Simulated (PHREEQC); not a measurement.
PHREEQC input (ion-association model, phreeqc.dat):

```
SOLUTION 1
  temp 20
  units mmol/kgw
  pH 7 charge
  N(-3) 9.6
  C(4) 19.5
  Li 39
END
```

Output:

```
Initial solution 1.

-----------------------------Solution composition------------------------------

	Elements           Molality       Moles

	C(4)              1.950e-02   1.950e-02
	Li                3.900e-02   3.900e-02
	N(-3)             9.600e-03   9.600e-03

----------------------------Description of solution----------------------------

                                       pH  =  11.251      Charge balance
                                       pe  =   4.000
    Specific Conductance (µS/cm,  20°C)  = 3175
                        Density (g/cm³)  =   0.99971
                               Volume (L)  =   1.00193
                        Activity of water  =   0.999
                 Ionic strength (mol/kgw)  =   5.733e-02
                       Mass of water (kg)  =   1.000e+00
                 Total alkalinity (eq/kg)  =   4.860e-02
                       Total CO2 (mol/kg)  =   1.950e-02
                       Temperature (°C)  =  20.00
                  Electrical balance (eq)  =   3.448e-17
 Percent error, 100*(Cat-|An|)/(Cat+|An|)  =   0.00
                               Iterations  =   9
                                  Total H  = 1.110443e+02
                                  Total O  = 5.556623e+01

----------------------------Distribution of species----------------------------

                                               Log       Log       Log    mole V
   Species          Molality    Activity  Molality  Activity     Gamma  cm³/mol

   OH-             1.515e-03   1.218e-03    -2.819    -2.914    -0.095     -4.08
   H+              6.612e-12   5.615e-12   -11.180   -11.251    -0.071      0.00
   H2O             5.551e+01   9.988e-01     1.744    -0.001     0.000     18.05
C(4)          1.950e-02
   CO3-2           1.815e-02   8.294e-03    -1.741    -2.081    -0.340     -4.95
   HCO3-           1.345e-03   1.106e-03    -2.871    -2.956    -0.085     24.60
   CO2             1.478e-08   1.498e-08    -7.830    -7.825     0.006     34.19
   (CO2)2          3.429e-18   3.474e-18   -17.465   -17.459     0.006     68.37
H(0)          4.635e-34
   H2              2.317e-34   2.348e-34   -33.635   -33.629     0.006     28.61
Li            3.900e-02
   Li+             3.900e-02   3.227e-02    -1.409    -1.491    -0.082     -1.08
N(-3)         9.600e-03
   NH3             9.430e-03   9.555e-03    -2.026    -2.020     0.006     24.19
   NH4+            1.703e-04   1.349e-04    -3.769    -3.870    -0.101     17.95
O(0)          3.402e-27
   O2              1.701e-27   1.723e-27   -26.769   -26.764     0.006     29.98

------------------------------Saturation indices-------------------------------

  Phase               SI** log IAP   log K(293 K,   1 atm)

  CO2(g)           -6.42     -7.82   -1.41  CO2
  H2(g)           -30.54    -33.63   -3.09  H2
  H2O(g)           -1.63     -0.00    1.63  H2O
  NH3(g)           -3.92     -2.02    1.90  NH3
  O2(g)           -23.91    -26.76   -2.85  O2

**For a gas, SI = log10(fugacity). Fugacity = pressure * phi / 1 atm.
  For ideal gases, phi = 1.
```

Precipitation was switched off in this run. Rows of some solids may be left out of the saturation table. The pe isn't typed and stays at its default of 4, so the indices of metals, sulfur and redox gases mean little.
